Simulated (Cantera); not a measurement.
Standard-state values (1 bar) from the NASA 1993 polynomials, evaluated with Cantera. Values are per mole of reaction as written; species without (g) are pure solids or liquids, kept so even where they would boil at 1 bar. VN, VO: taken at fixed stoichiometry.

Between 300 and 1148 K, where is each reaction favourable under standard conditions?
- 2 O3(g) + 6 VO → 3 V2O4
- N2O(g) + 2 VO2(g) → V2O5 + N2(g)
- N2O(g) + 2 VO2(g) → 2 VN + 5 O(g)


- 2 O3(g) + 6 VO → 3 V2O4: ΔG° is -1854 kJ at 300 K and -1589 kJ at 1148 K; it stays negative (K > 1). ΔH° is -1935 kJ and ΔS° -301 J/K at 1148 K.
- N2O(g) + 2 VO2(g) → V2O5 + N2(g): ΔG° is -1038 kJ at 300 K and -719 kJ at 1148 K; it stays negative (K > 1). ΔH° is -1062 kJ and ΔS° -298 J/K at 1148 K.
- N2O(g) + 2 VO2(g) → 2 VN + 5 O(g): ΔG° is 1156 kJ at 300 K and 1010 kJ at 1148 K; it stays positive (K < 1). ΔH° is 1237 kJ and ΔS° 198 J/K at 1148 K.
